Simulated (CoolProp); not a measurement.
A single-stage vapour-compression cycle with the fluid: evaporating at 206.15 K (dew point), condensing at 272.15 K (bubble point), superheat 5 K, subcooling 0 K, compressor efficiency 0.6, no pressure losses. The same conditions are run with several fluids, on thermodynamics alone (safety and materials aside).

The numbers come from the reference Helmholtz-energy equation of state of each fluid (R1123: Akasaka 2020; R115: Lemmon 2016; ethylene: Smukala 2000; R143a: Lemmon and Jacobsen 2000; R13: Platzer 1990) in CoolProp. The equations of Platzer and Polt are older, rougher fits.

| fluid | cooling COP | pressure ratio | discharge temperature (K) | refrigerating effect (kJ/kg) | volumetric capacity (kJ/m³) |
|---|---|---|---|---|---|
| R1123 | 1.33 | 14.1 | 353.2 | 144 | 514 |
| R115 | 1.27 | 17.8 | 306.8 | 75.6 | 162 |
| ethylene | 1.00 | 6.89 | 371.8 | 220 | 2280 |
| R143a | 1.36 | 16.8 | 344.1 | 153 | 268 |
| R13 | [?] | [?] | [?] | [?] | 1000 |

### Question
Complete the blanks.

### Answer

- R13, cooling COP: 1.16
- R13, pressure ratio: 9.32
- R13, discharge temperature (K): 334.0
- R13, refrigerating effect (kJ/kg): 76.6
